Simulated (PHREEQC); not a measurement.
Predominance of Cu at 25 °C: total Cu 3e-06 mol/kgw, Cl 0.055, in an inert sodium salt; pH is set by adding NaOH or an inert acid, and the ionic strength runs from 0.18 to 0.32 mol/kgw over the map. No CO2 enters from the air. The second axis is pe, inside the stability field of water, with full redox equilibrium. Solids allowed: Tenorite, Atacamite, CuMetal, Cuprite, Nantokite. Others were left out.  Each point names the form that holds most of the Cu.

Model: ion-association model, wateq4f.dat, run in PHREEQC.

### Question
Which form predominates at each of these points? (1) pH 1, pe 17 (Eh 1.01 V); (2) pH 6, pe 12.5 (Eh 0.74 V); (3) pH 11, pe -8.5 (Eh -0.50 V); (4) pH 10, pe 6.5 (Eh 0.38 V).

### Answer
(1) Cu+2; (2) Cu+2; (3) CuMetal (solid); (4) Tenorite (solid).

Phases and species missing from the database can't appear, and slow reactions may keep a real system off this map.  Bromine and chlorine redox is not in the database.
